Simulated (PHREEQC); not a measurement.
Silver or lead bath: an equilibrium model

Solution (25 °C): 0.1 mmol/kgw PbCl2, 15 mmol/kgw HBF4 and 5.1 mmol/kgw Zn(NO3)2. Closed to the air; pH follows from the charge balance.

Computed with PHREEQC (ion-association model, wateq4f.dat).

Question: Give the saturation index SI = log(IAP/K) of Matlockite (PbClF), PbF2 (PbF2), before anything precipitates. Which could form?

Answer: Matlockite -2.09; PbF2 -3.74. All of them are undersaturated. (pH 1.92.)

Real BF4- forms and hydrolyses slowly; the run takes it at equilibrium.
